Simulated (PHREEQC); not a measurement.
Model water analysis in mmol/kgw, 60 °C, pH 7.85, pe 0.5:

| constituent | mmol/kgw |
|---|---|
| Na | 515 |
| K | 3.66 |
| Ca | 4.69 |
| Mg | 8.68 |
| Cl | 502 |
| S(6) | 12.9 |
| Alkalinity (meq/kgw) | 0.116 |
| Br | 0.497 |
| Si | 0.323 |
| Sr | 1.53 |

Cl is adjusted to close the charge balance.
Valence states are taken as typed.

Model: ion-association model, wateq4f.dat, run in PHREEQC.

| quantity | before | after |
|---|---|---|
| SO4-2 (mol/kgw) | 0.00717 | 0.00717 |
| HCO3- (mol/kgw) | 4.88e-5 | 6.96e-5 |
| H3SiO4- (mol/kgw) | 1.56e-5 | 8.02e-6 |
| MgOH+ (mol/kgw) | 1.22e-5 | 6.10e-6 |
| CO3-2 (mol/kgw) | 8.24e-7 | 5.90e-7 |
| SI of Quartz (SiO2) | +0.08 | +0.09 |
| SI of Celestite (SrSO4) | +0.42 | +0.42 |

### Question
Which change was made?
A) temperature from 60 to 75 °C at the same typed pH
B) Na from 515 to 1540 mmol/kgw
C) pH from 7.85 to 7.55 at the same alkalinity

### Answer
C, pH from 7.85 to 7.55 at the same alkalinity

No solid was allowed to form. Some of these states are supersaturated (in Celestite, Quartz (slow to form), for instance). Constants without temperature data keep their 25 °C values here.
